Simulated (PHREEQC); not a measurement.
## Reverse-osmosis reject: an equilibrium model

A made-up water analysis in mmol/kgw, 80 °C, pH 7.1: Na 89.3; K 2.48; Ca 1.16; Mg 6.27; Cl 65.1; S(6) 19.4; Alkalinity (meq/kgw) 0.227; Sr 1.99.

Valence states are taken as typed.

Equilibrium calculation in PHREEQC: Pitzer model, pitzer.dat.

Task: Give the saturation index SI = log(IAP/K) of Celestite (SrSO4), Glauberite (Na2Ca(SO4)2), before anything precipitates. Which could form?

Result: Celestite +1.29; Glauberite -4.47. Supersaturated: Celestite. (pH 7.10.)

Constants without temperature data keep their 25 °C values here.
